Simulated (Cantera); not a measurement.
**Reactions in the system Cr-H-N-O**

Cantera with NASA thermochemical tables; ideal gases at 1 bar, condensed phases pure. Values are per mole of reaction as written; species without (g) are pure solids or liquids, kept so even where they would boil at 1 bar.

6 O(g) + 2 CrN + 3 H2(g) → 2 NH3(g) + 2 CrO3(g)

```tsv
T (K)	ΔH° (kJ)	ΔS° (J/K)	ΔG° (kJ)	log10 K
1075	-1998.5	-626.1	-1325.4	64.40
1275	-2007.9	-634.2	-1199.3	49.13
1475	-2016.5	-640.4	-1071.9	37.96
1675	-2024.6	-645.6	-943.2	29.41
1875	-2032.4	-650.0	-813.7	22.67
```
